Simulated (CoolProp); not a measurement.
A single-stage vapour-compression cycle with R1234ze(Z): evaporating at 322.15 K (dew point), condensing at 380.15 K (bubble point), superheat 5 K, subcooling 0 K, compressor efficiency 0.75, no pressure losses. Each further row changes one setting.

Values from CoolProp's reference Helmholtz-energy equation of state, Akasaka 2019.

| case | cooling COP | pressure ratio | discharge temperature (K) | refrigerating effect (kJ/kg) | volumetric capacity (kJ/m³) |
|---|---|---|---|---|---|
| as stated | 2.81 | 4.12 | 389.5 | 110 | 1970 |
| evaporating temperature 327.15 K | 3.22 | 3.57 | 388.9 | 113 | 2330 |
| condensing temperature 375.15 K | 3.24 | 3.71 | 384.3 | 118 | 2110 |
| subcooling 5 K | 3.02 | 4.12 | 389.5 | 118 | 2120 |
| superheat 15 K | 2.90 | 4.12 | 398.8 | 120 | 2050 |
| compressor efficiency 0.65 | 2.43 | 4.12 | 394.1 | 110 | 1970 |
